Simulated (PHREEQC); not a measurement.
# Acid mine or pickling water

Synthetic water in mg/kgw, 25 °C, pH 3.81, pe 11.4: Na 54.2; K 3.31; Ca 70.1; Mg 28.9; Cl 36.6; S(6) as SO4 503; Ba 0.316; Fe(3) 1.12; Al 32.7; Pb 0.218.

Cl is adjusted to close the charge balance.
Valence states are taken as typed.

Model: ion-association model, phreeqc.dat, run in PHREEQC.

This is a speciation only: nothing precipitates in the calculation.

Problem. Predict the ionic strength.

Solution. ionic strength 0.0158 mol/kgw.

Problem. In which forms is S present?

Solution. SO4-2 68 %, AlSO4+ 16 %, CaSO4 6.4 %, MgSO4 5.5 %, Al(SO4)2- 2.3 %, HSO4- 0.7 % of the S.

Saturation is exceeded, for instance for Barite, Jarosite-K; the values hold only as long as no solid forms. Complexes and solids missing from the database can't appear.
